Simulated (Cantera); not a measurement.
**Reactions in the system N-Nb-O**

Cantera with NASA thermochemical tables; ideal gases at 1 bar, condensed phases pure. Values are per mole of reaction as written; species without (g) are pure solids or liquids, kept so even where they would boil at 1 bar. NbO: taken at fixed stoichiometry.

2 Nb + 2 NO2(g) = N2(g) + 2 NbO2(g)

```tsv
T (K)	ΔH° (kJ)	ΔS° (J/K)	ΔG° (kJ)	log10 K
300	-468.4	184.1	-523.6	91.17
1400	-484.8	164.5	-715.1	26.68
1500	-487.1	162.9	-731.4	25.47
1600	-489.6	161.3	-747.6	24.41
1700	-492.2	159.7	-763.7	23.46
1800	-494.9	158.1	-779.6	22.62
1900	-497.9	156.6	-795.3	21.86
2000	-501.0	155.0	-810.9	21.18
2100	-504.3	153.3	-826.3	20.55
2200	-507.8	151.7	-841.6	19.98
```

3 NbO2(g) + N2O(g) = 3 NbO + 2 NO2(g)

| T (K) | ΔH° (kJ) | ΔS° (J/K) | ΔG° (kJ) | log10 K |
|---|---|---|---|---|
| 300 | -672.1 | -420.1 | -546.1 | 95.08 |
| 1400 | -633.2 | -369.6 | -115.8 | 4.32 |
| 1500 | -628.3 | -366.2 | -79.0 | 2.75 |
| 1600 | -623.0 | -362.8 | -42.5 | 1.39 |
| 1700 | -617.6 | -359.5 | -6.4 | 0.20 |
| 1800 | -611.8 | -356.2 | 29.4 | -0.85 |
| 1900 | -605.8 | -353.0 | 64.8 | -1.78 |
| 2000 | -599.5 | -349.7 | 100.0 | -2.61 |
| 2100 | -592.9 | -346.5 | 134.8 | -3.35 |
| 2200 | -586.1 | -343.4 | 169.3 | -4.02 |

N2(g) + 2 Nb2O5 = 2 NO(g) + 4 NbO2

```
T (K)  ΔH° (kJ)  ΔS° (J/K)  ΔG° (kJ)  log10 K   condensed phases
-----  --------  ---------  --------  -------  -----------------
300       801.8      173.1     749.9  -130.56  Nb2O5(s), NbO2(s)
1400      830.5      198.7     552.3   -20.61  Nb2O5(s), NbO2(s)
1500      831.1      199.2     532.4   -18.54  Nb2O5(s), NbO2(s)
1600      831.6      199.5     512.5   -16.73  Nb2O5(s), NbO2(s)
1700      832.1      199.7     492.5   -15.13  Nb2O5(s), NbO2(s)
1800      622.1       82.1     474.3   -13.76  Nb2O5(l), NbO2(s)
1900      610.6       75.9     466.4   -12.82  Nb2O5(l), NbO2(s)
2000      599.1       70.0     459.1   -11.99  Nb2O5(l), NbO2(s)
2100      587.6       64.4     452.4   -11.25  Nb2O5(l), NbO2(s)
2200      945.4      228.8     442.0   -10.49  Nb2O5(l), NbO2(l)
```
